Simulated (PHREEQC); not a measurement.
PHREEQC input (ion-association model, wateq4f.dat):

```
SOLUTION 1
  temp 25
  units mol/kgw
  pH 7 charge
  Cl 0.0092
  Ca 0.0018
  Mn(2) 0.0028
END
```

Output (species under 1e-10 mol/kgw left out):

```
Initial solution 1.

-----------------------------Solution composition------------------------------

	Elements           Molality       Moles

	Ca                1.800e-03   1.800e-03
	Cl                9.200e-03   9.200e-03
	Mn(2)             2.800e-03   2.800e-03

----------------------------Description of solution----------------------------

                                       pH  =   6.626      Charge balance
                                       pe  =   4.000
                        Activity of water  =   1.000
                 Ionic strength (mol/kgw)  =   1.367e-02
                       Mass of water (kg)  =   1.000e+00
                 Total alkalinity (eq/kg)  =   1.136e-14
                       Temperature (°C)  =  25.00
                  Electrical balance (eq)  =  -3.045e-12
 Percent error, 100*(Cat-|An|)/(Cat+|An|)  =  -0.00
                               Iterations  =   3
                                  Total H  = 1.110124e+02
                                  Total O  = 5.550622e+01

----------------------------Distribution of species----------------------------

                                               Log       Log       Log    mole V
   Species          Molality    Activity  Molality  Activity     Gamma  cm³/mol

   H+              2.620e-07   2.366e-07    -6.582    -6.626    -0.044      0.00
   OH-             4.775e-08   4.231e-08    -7.321    -7.374    -0.053     (0)
   H2O             5.551e+01   9.998e-01     1.744    -0.000     0.000     18.07
Ca            1.800e-03
   Ca+2            1.800e-03   1.141e-03    -2.745    -2.943    -0.198     (0)
   CaOH+           8.950e-10   8.005e-10    -9.048    -9.097    -0.048     (0)
Cl            9.200e-03
   Cl-             9.135e-03   8.097e-03    -2.039    -2.092    -0.052     (0)
   MnCl+           6.478e-05   5.773e-05    -4.189    -4.239    -0.050     (0)
   MnCl2           2.034e-07   2.041e-07    -6.692    -6.690     0.001     (0)
   MnCl3-          5.106e-10   4.551e-10    -9.292    -9.342    -0.050     (0)
Mn(2)         2.800e-03
   Mn+2            2.735e-03   1.750e-03    -2.563    -2.757    -0.194     (0)
   MnCl+           6.478e-05   5.773e-05    -4.189    -4.239    -0.050     (0)
   MnOH+           2.133e-07   1.901e-07    -6.671    -6.721    -0.050     (0)
   MnCl2           2.034e-07   2.041e-07    -6.692    -6.690     0.001     (0)
   MnCl3-          5.106e-10   4.551e-10    -9.292    -9.342    -0.050     (0)

------------------------------Saturation indices-------------------------------

  Phase               SI** log IAP   log K(298 K,   1 atm)

  Birnessite      -11.85     31.75   43.60  MnO2
  H2(g)           -21.25    -24.40   -3.15  H2
  H2O(g)           -1.51     -0.00    1.51  H2O
  Hausmannite      -8.29     52.74   61.03  Mn3O4
  Manganite        -4.22     21.12   25.34  MnOOH
  MnCl2:4H2O       -9.65     -6.94    2.71  MnCl2:4H2O
  Nsutite         -10.82     31.75   42.56  MnO2
  O2(g)           -40.68    -43.58   -2.89  O2
  Portlandite     -12.49     10.31   22.80  Ca(OH)2
  Pyrochroite      -4.71     10.49   15.20  Mn(OH)2
  Pyrolusite       -9.63     31.75   41.38  MnO2

**For a gas, SI = log10(fugacity). Fugacity = pressure * phi / 1 atm.
  For ideal gases, phi = 1.
```

This is a speciation only: nothing precipitates in the calculation. Species that the database lacks are ignored. Rows of some solids may be left out of the saturation table. The pe isn't typed and stays at its default of 4, so the indices of metals, sulfur and redox gases mean little.
